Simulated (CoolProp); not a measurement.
A single-stage vapour-compression cycle with the fluid: evaporating at 196.15 K (dew point), condensing at 233.15 K (bubble point), superheat 5 K, subcooling 8 K, compressor efficiency 0.75, no pressure losses. The same conditions are run with several fluids, on thermodynamics alone (safety and materials aside).

Values from CoolProp's reference Helmholtz-energy equation of state of each fluid (propylene: Lemmon 2013; CH3F (R41): Lemmon 2006; ethane: Bücker 2006; CHF3 (R23): Penoncello 2003; C3F8 (R218): Lemmon 2006; fluoroethane (R161): Wu 2012).

| fluid | cooling COP | pressure ratio | discharge temperature (K) | refrigerating effect (kJ/kg) | volumetric capacity (kJ/m³) |
|---|---|---|---|---|---|
| propylene | 3.58 | 6.69 | 289.0 | 413 | 222 |
| CH3F (R41) | 3.38 | 5.26 | 322.9 | 430 | 995 |
| ethane | 3.48 | 4.28 | 282.9 | 406 | 1390 |
| CHF3 (R23) | 3.43 | 5.26 | 294.5 | 201 | 1190 |
| C3F8 (R218) | 3.57 | 8.38 | 243.7 | 94.9 | 113 |
| fluoroethane (R161) | 3.53 | 8.39 | 307.6 | 414 | 129 |
